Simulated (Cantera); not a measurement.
**Stirred combustor or abatement burner**

A perfectly stirred reactor is fed with C₂H₆ : O₂ : N₂ = 1 : 3.4 : 20.6 (molar parts), equivalence ratio 1.0, at 1.00 bar; it is adiabatic with a 750 K inlet, and is followed from long to short residence time, starting on the burning branch (τ in s: 0.066, 0.03, 0.013, 0.006, 0.0027, 0.0012, 0.00054, 0.00024, 0.00011, 4.8e-05, 2.2e-05, 9.7e-06).

Detailed kinetics in Cantera: GRI-Mech 3.0 (53 species, 325 reactions).

```csv
τ (s),T (K),x C₂H₆,x O₂,x H₂,x O,x C₂H₄,x CH₂CO,x H
0.066,2098,4.85e-7,0.00377,0.00429,0.000327,1.07e-6,2.53e-7,0.000800
0.030,2075,9.63e-7,0.00489,0.00499,0.000496,1.90e-6,4.89e-7,0.00117
0.013,2045,1.94e-6,0.00631,0.00590,0.000758,3.20e-6,9.54e-7,0.00176
0.0060,2013,3.67e-6,0.00779,0.00686,0.00109,4.89e-6,1.72e-6,0.00253
0.0027,1975,7.10e-6,0.00946,0.00791,0.00150,7.35e-6,3.06e-6,0.00355
0.0012,1933,1.42e-5,0.0113,0.00896,0.00196,1.13e-5,5.48e-6,0.00475
0.00054,1889,2.95e-5,0.0135,0.00990,0.00235,1.85e-5,1.01e-5,0.00587
0.00024,1839,6.93e-5,0.0169,0.0107,0.00245,3.69e-5,2.09e-5,0.00640
0.00011,1753,0.000246,0.0254,0.0123,0.00155,0.000144,6.65e-5,0.00474
4.8e-5,750,0.0400,0.136,<1e-12,<1e-12,<1e-12,<1e-12,<1e-12
2.2e-5,750,0.0400,0.136,<1e-12,<1e-12,<1e-12,<1e-12,<1e-12
9.7e-6,750,0.0400,0.136,<1e-12,<1e-12,<1e-12,<1e-12,<1e-12
```
x: mole fraction; the columns are a selection and need not sum to one.
